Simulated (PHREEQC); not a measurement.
Solution A (0.0014 mol NH3, 0.0023 mol K2SiO3 and 3.9e-05 mol Na2CO3 per kg of water) is mixed with solution B (6 mmol/kgw K3PO4) at 25 °C; shares are by mass of water, 1 kg in all. Oxygen is held at 0.21 atm. The system is closed to CO2. No solid was allowed to form.

Equilibrium calculation in PHREEQC: ion-association model, wateq4f.dat.

```
share of solution B          pH  CO3-2 (mol/kgw)  HPO4-2 (mol/kgw)  PO4-3 (mol/kgw)
-------------------  ----------  ---------------  ----------------  ---------------
0                         11.34          3.61e-5                 0                0
0.1                       11.38          3.28e-5          0.000511          8.43e-5
0.2                  (withheld)          2.94e-5           0.00100         0.000189
0.3                  (withheld)          2.58e-5           0.00147         0.000312
0.4                  (withheld)          2.22e-5           0.00192         0.000452
0.5                       11.49          1.86e-5           0.00236         0.000607
0.6                       11.51          1.49e-5           0.00278         0.000777
0.7                       11.53          1.12e-5           0.00319         0.000959
0.8                  (withheld)          7.50e-6           0.00359          0.00115
0.9                  (withheld)          3.76e-6           0.00397          0.00136
1                         11.58                0           0.00434          0.00157
```

Task: Fill in the missing entries.

Result: 
- 0.2, pH: 11.41
- 0.3, pH: 11.44
- 0.4, pH: 11.47
- 0.8, pH: 11.55
- 0.9, pH: 11.56

Complexes and solids missing from the database can't appear. H3PO4, which wateq4f.dat lacks, is added to it with the constant of phreeqc.dat.
